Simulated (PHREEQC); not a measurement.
PHREEQC input (ion-association model, phreeqc.dat):

```
SOLUTION 1
  temp 25
  units mol/kgw
  pH 7 charge
  Br 0.0148
  Cd 0.0074
  F 0.02
  Na 0.01
END
```

Output (species under 1e-08 mol/kgw left out):

```
Initial solution 1.

-----------------------------Solution composition------------------------------

	Elements           Molality       Moles

	Br                1.480e-02   1.480e-02
	Cd                7.400e-03   7.400e-03
	F                 2.000e-02   2.000e-02
	Na                1.000e-02   1.000e-02

----------------------------Description of solution----------------------------

                                       pH  =   3.162      Charge balance
                                       pe  =   4.000
    Specific Conductance (µS/cm,  25°C)  = 2277
                        Density (g/cm³)  =   0.99937
                               Volume (L)  =   1.00327
                        Activity of water  =   0.999
                 Ionic strength (mol/kgw)  =   2.538e-02
                       Mass of water (kg)  =   1.000e+00
                 Total alkalinity (eq/kg)  =  -1.000e-02
                       Temperature (°C)  =  25.00
                  Electrical balance (eq)  =  -3.546e-14
 Percent error, 100*(Cat-|An|)/(Cat+|An|)  =  -0.00
                               Iterations  =   7
                                  Total H  = 1.110224e+02
                                  Total O  = 5.550622e+01

----------------------------Distribution of species----------------------------

                                               Log       Log       Log    mole V
   Species          Molality    Activity  Molality  Activity     Gamma  cm³/mol

   H+              7.815e-04   6.882e-04    -3.107    -3.162    -0.055      0.00
   H2O             5.551e+01   9.992e-01     1.744    -0.000     0.000     18.07
Br            1.480e-02
   Br-             1.121e-02   9.537e-03    -1.950    -2.021    -0.070     24.68
   CdBr+           3.300e-03   2.834e-03    -2.481    -2.548    -0.066     (0)
   CdBr2           1.443e-04   1.451e-04    -3.841    -3.838     0.003     (0)
Cd            7.400e-03
   Cd+2            3.696e-03   2.009e-03    -2.432    -2.697    -0.265    -18.39
   CdBr+           3.300e-03   2.834e-03    -2.481    -2.548    -0.066     (0)
   CdF+            2.547e-04   2.187e-04    -3.594    -3.660    -0.066     (0)
   CdBr2           1.443e-04   1.451e-04    -3.841    -3.838     0.003     (0)
   CdF2            4.723e-06   4.751e-06    -5.326    -5.323     0.003     (0)
F             2.000e-02
   F-              1.013e-02   8.648e-03    -1.994    -2.063    -0.069     -1.20
   HF              8.874e-03   8.926e-03    -2.052    -2.049     0.003     12.50
   HF2-            3.450e-04   2.962e-04    -3.462    -3.528    -0.066     22.18
   CdF+            2.547e-04   2.187e-04    -3.594    -3.660    -0.066     (0)
   NaF             4.243e-05   4.268e-05    -4.372    -4.370     0.003      7.26
   CdF2            4.723e-06   4.751e-06    -5.326    -5.323     0.003     (0)
Na            1.000e-02
   Na+             9.958e-03   8.576e-03    -2.002    -2.067    -0.065     -1.30
   NaF             4.243e-05   4.268e-05    -4.372    -4.370     0.003      7.26

------------------------------Saturation indices-------------------------------

  Phase               SI** log IAP   log K(298 K,   1 atm)

  Cd(OH)2         -10.02      3.63   13.65  Cd(OH)2
  H2(g)           -14.37    -17.47   -3.10  H2
  H2O(g)           -1.50     -0.00    1.50  H2O
  O2(g)           -54.54    -57.43   -2.89  O2

**For a gas, SI = log10(fugacity). Fugacity = pressure * phi / 1 atm.
  For ideal gases, phi = 1.
```

No solid was allowed to form. Rows of some solids may be left out of the saturation table. The pe isn't typed and stays at its default of 4, so the indices of metals, sulfur and redox gases mean little. The printed conductance leaves out ions that have no diffusion coefficient in the database.
